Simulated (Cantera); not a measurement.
A perfectly stirred reactor is fed with C₂H₆ : O₂ : N₂ = 1 : 2.69 : 25.8 (molar parts), at 7500 Torr; it is adiabatic with a 450 K inlet, and is followed from long to short residence time, starting on the burning branch (τ in s: 0.022, 0.011, 0.0058, 0.003, 0.0016, 0.00081, 0.00042, 0.00022, 0.00011, 5.8e-05).

Detailed kinetics in Cantera: GRI-Mech 3.0 (53 species, 325 reactions).

**Question.** What does this change do: pressure from 7500 Torr to 3080 Torr?

**Answer.** 
| quantity | before | after |
|---|---|---|
| blow-out, bracketed by the residence times tried | burning at 5.80 ms, out at 3.00 ms | burning at 11.0 ms, out at 5.80 ms |
| x(C₂H₆) at τ = 22.0 ms | 0.000212 | 0.000269 |
| x(O₂) at τ = 22.0 ms | 0.00314 | 0.00518 |
| x(H₂O₂) at τ = 22.0 ms | 1.91e-7 | 1.82e-7 |
| x(CH₄) at τ = 22.0 ms | 0.00176 | 0.00175 |
| x(O) at τ = 22.0 ms | 3.58e-7 | 1.12e-6 |
| x(C₂H₆) at τ = 0.810 ms | 0.0339 | 0.0339 |
| x(O₂) at τ = 0.810 ms | 0.0912 | 0.0912 |
| x(H₂O₂) at τ = 0.810 ms | <1e-12 | <1e-12 |
| x(CH₄) at τ = 0.810 ms | <1e-12 | <1e-12 |
| x(O) at τ = 0.810 ms | <1e-12 | <1e-12 |
